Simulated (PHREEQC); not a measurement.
Synthetic water in mg/L, 64 °C, pH 2.92, pe 10.7: Na 89.6; K 0.275; Ca 183; Mg 12.4; Cl 54.6; S(6) as SO4 704; Fe(3) 1.1; Mn(2) 0.858; N(5) as NO3 26.2.

Valence states are taken as typed.

The numbers come from PHREEQC with the ion-association model, phreeqc.dat.

Give the saturation index SI = log(IAP/K) of Hematite (Fe2O3), Gypsum (CaSO4:2H2O), before anything precipitates. Which could form?

Hematite +10.11; Gypsum -0.63. Supersaturated: Hematite. (pH 2.92.)

At this temperature some constants are extrapolated from 25 °C, and those without enthalpy data are left unchanged.
